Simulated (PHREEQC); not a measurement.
Consider water at 30 °C with 1.2 mol/kgw H2SO4 and 0.79 mol/kgw NaCl. Closed to the air; pH follows from the charge balance.

Computed with PHREEQC (Pitzer model, pitzer.dat).

**Question.** Give the saturation index SI = log(IAP/K) of Thenardite (Na2SO4), Halite (NaCl), before anything precipitates. Which could form?

**Answer.** Thenardite -2.46; Halite -2.04. All of them are undersaturated. (pH -0.34.)

In brines, pH and single-ion activities rest on the MacInnes convention.

A positive SI says that a solid can form, not how fast.
